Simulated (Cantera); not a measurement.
Input: 1 mol NF₃, 0.053 mol H₂O, 16 mol H₂, 0.12 mol SO₂, equilibrated at 1350 K and 0.000550 bar.

Equilibrium computed with Cantera from the NASA thermochemical tables; the gas is ideal and each condensed phase is pure. Candidate condensed phases: H₂O, H₂SO₄, S; 62 gas species. Equilibrium is a limit: real reactors are often held back by kinetics, nucleation or transport.

Base state: H₂ 0.784, HF 0.166, N₂ 0.0277, H₂O 0.0162, H₂S 0.00456, S₂ 0.000925, SH 0.000225, H 9.00e-5 (mole fractions); condensed: gas only.

Problem. What changes in the equilibrium state with this change: H₂ from 16 to 0.15 mol?

Solution. 
```json
[
 {"species": "F", "before": "<1e-9", "after": "0.679"},
 {"species": "N₂", "before": "0.0277", "after": "0.148"},
 {"species": "HF", "before": "0.166", "after": "0.120"},
 {"species": "H₂", "before": "0.784", "after": "<1e-9"},
 {"species": "SO₂F₂", "before": "<1e-9", "after": "0.0233"},
 {"species": "O₂", "before": "<1e-9", "after": "0.0172"},
 {"species": "H₂O", "before": "0.0162", "after": "<1e-9"},
 {"species": "SOF₂", "before": "<1e-9", "after": "0.00531"},
 {"species": "SF₄", "before": "<1e-9", "after": "0.00481"},
 {"species": "H₂S", "before": "0.00456", "after": "<1e-9"}
]
```
The tables' values for SOF₂, SF₃ are old estimates; treat these amounts as uncertain.
